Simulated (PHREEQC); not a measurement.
Part of a PHREEQC output (ion-association model with the Debye-Hückel limiting law, wateq4f.dat) (species under 1e-09 mol/kgw left out):

```
Initial solution 1.

-----------------------------Solution composition------------------------------

	Elements           Molality       Moles

	C(4)              2.300e-01   2.300e-01
	Cl                2.800e-03   2.800e-03
	Cs                4.600e-01   4.600e-01
	K                 7.500e-03   7.500e-03
	Mg                1.400e-03   1.400e-03
	P                 2.500e-03   2.500e-03

----------------------------Description of solution----------------------------

                                       pH  =  11.014      Charge balance
                                       pe  =   4.000
                        Activity of water  =   0.988
                 Ionic strength (mol/kgw)  =   7.052e-01
                       Mass of water (kg)  =   1.000e+00
                 Total alkalinity (eq/kg)  =   4.650e-01
                       Total CO2 (mol/kg)  =   2.300e-01
                       Temperature (°C)  =  25.00
                  Electrical balance (eq)  =  -7.432e-15
 Percent error, 100*(Cat-|An|)/(Cat+|An|)  =  -0.00
                               Iterations  =  12
                                  Total H  = 1.110180e+02
                                  Total O  = 5.620898e+01

----------------------------Distribution of species----------------------------

                                               Log       Log       Log    mole V
   Species          Molality    Activity  Molality  Activity     Gamma  cm³/mol

   OH-             2.740e-03   1.022e-03    -2.562    -2.991    -0.428     (0)
   H2O             5.551e+01   9.880e-01     1.744    -0.005     0.000     18.07
C(4)          2.300e-01
   CO3-2           2.275e-01   4.402e-03    -0.643    -2.356    -1.713     (0)
   HCO3-           2.436e-03   9.086e-04    -2.613    -3.042    -0.428     (0)
   MgCO3           9.809e-05   9.809e-05    -4.008    -4.008     0.000     (0)
   MgHCO3+         6.656e-07   2.482e-07    -6.177    -6.605    -0.428     (0)
   CO2             2.001e-08   2.001e-08    -7.699    -7.699     0.000     (0)
Cl            2.800e-03
   Cl-             2.800e-03   1.044e-03    -2.553    -2.981    -0.428     (0)
Cs            4.600e-01
   Cs+             4.600e-01   1.716e-01    -0.337    -0.766    -0.428     (0)
K             7.500e-03
   K+              7.500e-03   2.797e-03    -2.125    -2.553    -0.428     (0)
   KHPO4-          9.222e-08   3.440e-08    -7.035    -7.463    -0.428     (0)
Mg            1.400e-03
   Mg+2            1.207e-03   2.335e-05    -2.918    -4.632    -1.713     (0)
   MgCO3           9.809e-05   9.809e-05    -4.008    -4.008     0.000     (0)
   MgPO4-          7.138e-05   2.662e-05    -4.146    -4.575    -0.428     (0)
   MgOH+           2.320e-05   8.654e-06    -4.634    -5.063    -0.428     (0)
   MgHCO3+         6.656e-07   2.482e-07    -6.177    -6.605    -0.428     (0)
   MgHPO4          1.092e-07   1.092e-07    -6.962    -6.962     0.000     (0)
P             2.500e-03
   PO4-3           2.103e-03   2.937e-07    -2.677    -6.532    -3.855     (0)
   HPO4-2          3.259e-04   6.306e-06    -3.487    -5.200    -1.713     (0)
   MgPO4-          7.138e-05   2.662e-05    -4.146    -4.575    -0.428     (0)
   MgHPO4          1.092e-07   1.092e-07    -6.962    -6.962     0.000     (0)
   KHPO4-          9.222e-08   3.440e-08    -7.035    -7.463    -0.428     (0)
   H2PO4-          2.636e-09   9.832e-10    -8.579    -9.007    -0.428     (0)

------------------------------Saturation indices-------------------------------

  Phase               SI** log IAP   log K(298 K,   1 atm)

  Brucite           0.55     17.39   16.84  Mg(OH)2
  CO2(g)           -6.23     -7.70   -1.47  CO2
  H2(g)           -30.03    -33.18   -3.15  H2
  H2O(g)           -1.52     -0.01    1.51  H2O
  Magnesite         1.04     -6.99   -8.03  MgCO3
  O2(g)           -23.14    -26.03   -2.89  O2

**For a gas, SI = log10(fugacity). Fugacity = pressure * phi / 1 atm.
  For ideal gases, phi = 1.
```

Task: What share of the Mg does its main species hold, and what mean charge does dissolved Mg carry?

Result: Mg+2 holds 86 % of the Mg; over all its species the charge per Mg is 1.69.

This is a speciation only: nothing precipitates in the calculation. Examples of supersaturated solids here: Brucite, Magnesite (slow to form). Others may be too. Caution: at this ionic strength the ion-association model is outside its range; a Pitzer model would be the better tool where its parameters exist. H3PO4, which wateq4f.dat lacks, is added to it with the constant of phreeqc.dat. Rows of some solids may be left out of the saturation table. The pe isn't typed and stays at its default of 4, so the indices of metals, sulfur and redox gases mean little.
